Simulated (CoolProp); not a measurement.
A single-stage vapour-compression cycle with 1-butene: evaporating at 292.15 K (dew point), condensing at 362.15 K (bubble point), superheat 2 K, subcooling 8 K, compressor efficiency 0.75, no pressure losses. Each further row changes one setting.

Computed with CoolProp (reference Helmholtz-energy equation of state, Lemmon 2005). It is a short technical equation, of lower accuracy than the large ones.

```json
[
 {"case": "as stated", "cooling COP": "2.25", "pressure ratio": "5.83", "discharge temperature (K)": "371.0", "refrigerating effect (kJ/kg)": "217", "volumetric capacity (kJ/m³)": "1330"},
 {"case": "evaporating temperature 297.15 K", "cooling COP": "2.54", "pressure ratio": "4.99", "discharge temperature (K)": "370.0", "refrigerating effect (kJ/kg)": "223", "volumetric capacity (kJ/m³)": "1580"},
 {"case": "condensing temperature 357.15 K", "cooling COP": "2.53", "pressure ratio": "5.27", "discharge temperature (K)": "366.1", "refrigerating effect (kJ/kg)": "230", "volumetric capacity (kJ/m³)": "1410"},
 {"case": "subcooling 13 K", "cooling COP": "2.39", "pressure ratio": "5.83", "discharge temperature (K)": "371.0", "refrigerating effect (kJ/kg)": "230", "volumetric capacity (kJ/m³)": "1410"},
 {"case": "superheat 12 K", "cooling COP": "2.31", "pressure ratio": "5.83", "discharge temperature (K)": "380.6", "refrigerating effect (kJ/kg)": "233", "volumetric capacity (kJ/m³)": "1370"},
 {"case": "compressor efficiency 0.65", "cooling COP": "1.95", "pressure ratio": "5.83", "discharge temperature (K)": "377.7", "refrigerating effect (kJ/kg)": "217", "volumetric capacity (kJ/m³)": "1330"}
]
```
